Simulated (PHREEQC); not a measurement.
30 mol of Barite (BaSO4) is brought to equilibrium with 1 kg of water, at several temperatures. CO2 from the air is kept out. Solids allowed: Barite. Others were left out.

Base run: PHREEQC, Pitzer model, pitzer.dat. Each further column changes one thing. The table gives dissolved Ba (mol/kgw).

```csv
T (°C),base,database phreeqc.dat,database wateq4f.dat
0,9.01e-6,9.04e-6,5.90e-6
13.3,1.08e-5,1.08e-5,8.40e-6
20,1.17e-5,1.17e-5,9.73e-6
26.7,1.26e-5,1.27e-5,1.11e-5
40,1.44e-5,1.45e-5,1.35e-5
53.3,1.61e-5,1.62e-5,1.56e-5
60,1.68e-5,1.69e-5,1.65e-5
66.7,1.75e-5,1.76e-5,1.72e-5
80,1.85e-5,1.86e-5,1.81e-5
93.3,1.90e-5,1.92e-5,1.83e-5
100,1.91e-5,1.93e-5,1.82e-5
```

At this temperature some constants are extrapolated from 25 °C, and those without enthalpy data are left unchanged. pitzer.dat has no redox and few complexes: it carries them in its interaction parameters. phreeqc.dat and wateq4f.dat share most of their constants, so their agreement is no independent check.
